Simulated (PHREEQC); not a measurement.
Consider water at 25 °C with 0.75 mmol/kgw H2S and 3.3 mmol/kgw NaAsO2. Closed to the air; pH follows from the charge balance.

All values are PHREEQC results (ion-association model, wateq4f.dat), not measurements.

```csv
quantity,before,after
ionic strength (mol/kgw),0.00330,0.00330
HS- (mol/kgw),0.000124,0.000171
H2S (mol/kgw),7.55e-8,9.01e-8
```

**Question.** Name the change that produced these shifts.
(A) H2S from 0.00075 to 0.0015 mol/kgw
(B) NaAsO2 left out
(C) temperature from 25 to 20 °C
(D) temperature from 25 to 10 °C
(E) H2S from 0.00075 to 0.000825 mol/kgw

**Answer.** D, temperature from 25 to 10 °C

No solid was allowed to form. Constants without temperature data keep their 25 °C values here.
